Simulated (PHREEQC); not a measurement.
PHREEQC input (ion-association model, wateq4f.dat):

```
SOLUTION_SPECIES
  PO4-3 + 3H+ = H3PO4  # constants of phreeqc.dat
    -log_k 21.721
    -delta_h -10.1 kJ
SOLUTION 1
  temp 25
  units mol/kgw
  pH 7 charge
  F 0.039144
  N(-3) 7.2e-05
  P 0.26
END
```

Output:

```
Initial solution 1.

-----------------------------Solution composition------------------------------

	Elements           Molality       Moles

	F                 3.914e-02   3.914e-02
	N(-3)             7.200e-05   7.200e-05
	P                 2.600e-01   2.600e-01

----------------------------Description of solution----------------------------

                                       pH  =   1.406      Charge balance
                                       pe  =   4.000
                        Activity of water  =   0.994
                 Ionic strength (mol/kgw)  =   4.586e-02
                       Mass of water (kg)  =   1.000e+00
                 Total alkalinity (eq/kg)  =  -2.991e-01
                       Temperature (°C)  =  25.00
                  Electrical balance (eq)  =   6.174e-11
 Percent error, 100*(Cat-|An|)/(Cat+|An|)  =   0.00
                               Iterations  =  11
                                  Total H  = 1.118318e+02
                                  Total O  = 5.654622e+01

----------------------------Distribution of species----------------------------

                                               Log       Log       Log    mole V
   Species          Molality    Activity  Molality  Activity     Gamma  cm³/mol

   H+              4.579e-02   3.926e-02    -1.339    -1.406    -0.067      0.00
   OH-             3.102e-13   2.535e-13   -12.508   -12.596    -0.088     (0)
   H2O             5.551e+01   9.942e-01     1.744    -0.003     0.000     18.07
F             3.914e-02
   HF              3.266e-02   3.301e-02    -1.486    -1.481     0.005     (0)
   H2F2            2.810e-03   2.840e-03    -2.551    -2.547     0.005     (0)
   F-              6.861e-04   5.607e-04    -3.164    -3.251    -0.088     (0)
   HF2-            8.690e-05   7.102e-05    -4.061    -4.149    -0.088     (0)
H(0)          2.159e-14
   H2              1.080e-14   1.091e-14   -13.967   -13.962     0.005     (0)
N(-3)         7.200e-05
   NH4+            7.200e-05   5.948e-05    -4.143    -4.226    -0.083     (0)
   NH3             8.635e-13   8.635e-13   -12.064   -12.064     0.000     (0)
O(0)          0.000e+00
   O2              0.000e+00   0.000e+00   -64.465   -64.461     0.005     (0)
P             2.600e-01
   H3PO4           2.149e-01   2.172e-01    -0.668    -0.663     0.005     (0)
   H2PO4-          4.509e-02   3.758e-02    -1.346    -1.425    -0.079     (0)
   HPO4-2          1.251e-07   5.943e-08    -6.903    -7.226    -0.323     (0)
   PO4-3           3.642e-18   6.825e-19   -17.439   -18.166    -0.727     (0)

------------------------------Saturation indices-------------------------------

  Phase               SI** log IAP   log K(298 K,   1 atm)

  H2(g)           -10.81    -13.96   -3.15  H2
  H2O(g)           -1.51     -0.00    1.51  H2O
  NH3(g)          -13.83    -12.06    1.77  NH3
  O2(g)           -61.57    -64.46   -2.89  O2

**For a gas, SI = log10(fugacity). Fugacity = pressure * phi / 1 atm.
  For ideal gases, phi = 1.
```

Precipitation was switched off in this run. Species that the database lacks are ignored. wateq4f.dat counts part of the HF as a dimer, H2F2, which phreeqc.dat doesn't know; its constant is uncertain. H3PO4, which wateq4f.dat lacks, is added to it with the constant of phreeqc.dat. Rows of some solids may be left out of the saturation table. The pe isn't typed and stays at its default of 4, so the indices of metals, sulfur and redox gases mean little.
